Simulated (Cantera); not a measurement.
## Adiabatic ignition

An adiabatic, constant-pressure homogeneous reactor starts with 9.93 % CH4, 1.29 % H2, 18.7 % O2, 70.1 % N2, equivalence ratio 1.1, at 1500 K and 14300 Torr.

Cantera simulation using GRI-Mech 3.0 (53 species, 325 reactions); the numbers are that mechanism's predictions, not measurements. The pressure lies above the range GRI-Mech 3.0 was tuned for (to about 10 atm).

| t (s) | T (K) | x CH4 | x H2 | x O2 | x N2O | x CH2O | x H2O2 |
|---|---|---|---|---|---|---|---|
| 5.00e-6 | 1500 | 0.0993 | 0.0129 | 0.187 | 1.86e-10 | 8.12e-6 | 6.06e-7 |
| 1.20e-5 | 1501 | 0.0990 | 0.0129 | 0.186 | 1.20e-9 | 0.000113 | 1.73e-6 |
| 2.86e-5 | 1513 | 0.0965 | 0.0127 | 0.185 | 7.64e-9 | 0.000904 | 5.79e-6 |
| 6.84e-5 | 2972 | <1e-12 | 0.0186 | 0.00862 | 1.55e-6 | 5.98e-9 | 1.19e-6 |
| 0.000164 | 2963 | <1e-12 | 0.0192 | 0.00702 | 1.63e-6 | 6.29e-9 | 1.06e-6 |
| 0.000391 | 2958 | <1e-12 | 0.0195 | 0.00662 | 1.70e-6 | 6.41e-9 | 1.02e-6 |
| 0.000935 | 2958 | <1e-12 | 0.0195 | 0.00661 | 1.70e-6 | 6.41e-9 | 1.02e-6 |
| 0.00224 | 2958 | <1e-12 | 0.0195 | 0.00661 | 1.70e-6 | 6.41e-9 | 1.02e-6 |
| 0.00535 | 2958 | <1e-12 | 0.0195 | 0.00661 | 1.70e-6 | 6.41e-9 | 1.02e-6 |
| 0.0128 | 2958 | <1e-12 | 0.0195 | 0.00661 | 1.70e-6 | 6.41e-9 | 1.02e-6 |
| 0.0306 | 2958 | <1e-12 | 0.0195 | 0.00661 | 1.70e-6 | 6.41e-9 | 1.02e-6 |
| 0.0731 | 2958 | <1e-12 | 0.0195 | 0.00661 | 1.70e-6 | 6.41e-9 | 1.02e-6 |
| 0.175 | 2958 | <1e-12 | 0.0195 | 0.00661 | 1.70e-6 | 6.41e-9 | 1.02e-6 |
| 0.418 | 2958 | <1e-12 | 0.0195 | 0.00661 | 1.70e-6 | 6.41e-9 | 1.02e-6 |
| 1.00 | 2958 | <1e-12 | 0.0195 | 0.00661 | 1.70e-6 | 6.41e-9 | 1.02e-6 |
x: mole fraction; the columns are a selection and need not sum to one.

- time of steepest temperature rise: 61.9 µs
- temperature at 1.00 s: 2958 K
- equilibrium temperature: 2958 K
- x(CH4) at 1.00 s: <1e-12 (gas-phase equilibrium <1e-12)
- x(H2) at 1.00 s: 0.0195 (gas-phase equilibrium 0.0195)
- x(O2) at 1.00 s: 0.00661 (gas-phase equilibrium 0.00661)
